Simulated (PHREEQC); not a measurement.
PHREEQC input (ion-association model, phreeqc.dat):

```
SOLUTION 1
  temp 25
  units mmol/kgw
  pH 7 charge
END
USE solution 1
INCREMENTAL_REACTIONS true
KINETICS 1
  Quartz
    -formula SiO2
    -m0 0.091
    -parms 5.5 1
  -steps 6.25e+06 6.25e+06 6.25e+06 6.25e+06 6.25e+06 6.25e+06 6.25e+06 6.25e+06 6.25e+06 6.25e+06 6.25e+06 6.25e+06 6.25e+06 6.25e+06 6.25e+06 6.25e+06
  -cvode true
EQUILIBRIUM_PHASES 1
  O2(g) -0.68 10
SELECTED_OUTPUT 1
  -reset false
  -pH true
  -pe true
  -ionic_strength true
  -water true
  -kinetic_reactants Quartz
  -totals Si
  -molalities H+ H4SiO4 OH- O2 H3SiO4- H2SiO4-2
  -saturation_indices Quartz
PRINT
  -reset false
END
```

Selected output (columns that matter, 16 of 16 rows; time (s) added in front):

```
time (s)	pH	mu	Si	m_H+	m_H4SiO4	m_OH-	si_Quartz	k_Quartz	dk_Quartz
6.25e+06	6.9972	1.0069e-07	6.3517e-08	1.0069e-07	6.3425e-08	1.006e-07	-3.2173	0.091	-6.3517e-08
1.25e+07	6.997	1.0074e-07	1.27e-07	1.0074e-07	1.2681e-07	1.0055e-07	-2.9164	0.091	-6.3479e-08
1.875e+07	6.9968	1.0078e-07	1.9044e-07	1.0078e-07	1.9016e-07	1.005e-07	-2.7405	0.091	-6.344e-08
2.5e+07	6.9966	1.0083e-07	2.5384e-07	1.0083e-07	2.5347e-07	1.0046e-07	-2.6157	0.091	-6.3402e-08
3.125e+07	6.9964	1.0087e-07	3.172e-07	1.0088e-07	3.1674e-07	1.0041e-07	-2.5189	0.091	-6.3363e-08
3.75e+07	6.9962	1.0092e-07	3.8053e-07	1.0092e-07	3.7997e-07	1.0037e-07	-2.4398	0.091	-6.3325e-08
4.375e+07	6.996	1.0097e-07	4.4381e-07	1.0097e-07	4.4317e-07	1.0032e-07	-2.373	0.091	-6.3287e-08
5e+07	6.9958	1.0101e-07	5.0706e-07	1.0101e-07	5.0632e-07	1.0027e-07	-2.3152	0.090999	-6.3248e-08
5.625e+07	6.9956	1.0106e-07	5.7027e-07	1.0106e-07	5.6944e-07	1.0023e-07	-2.2641	0.090999	-6.321e-08
6.25e+07	6.9954	1.0111e-07	6.3344e-07	1.0111e-07	6.3252e-07	1.0018e-07	-2.2185	0.090999	-6.3171e-08
6.875e+07	6.9952	1.0115e-07	6.9658e-07	1.0115e-07	6.9556e-07	1.0014e-07	-2.1773	0.090999	-6.3133e-08
7.5e+07	6.995	1.012e-07	7.5967e-07	1.012e-07	7.5857e-07	1.0009e-07	-2.1396	0.090999	-6.3095e-08
8.125e+07	6.9948	1.0124e-07	8.2273e-07	1.0124e-07	8.2153e-07	1.0005e-07	-2.105	0.090999	-6.3057e-08
8.75e+07	6.9946	1.0129e-07	8.8575e-07	1.0129e-07	8.8446e-07	1e-07	-2.0729	0.090999	-6.3018e-08
9.375e+07	6.9944	1.0134e-07	9.4873e-07	1.0134e-07	9.4735e-07	9.9956e-08	-2.0431	0.090999	-6.298e-08
1e+08	6.9942	1.0138e-07	1.0117e-06	1.0138e-07	1.0102e-06	9.9911e-08	-2.0152	0.090999	-6.2942e-08
```
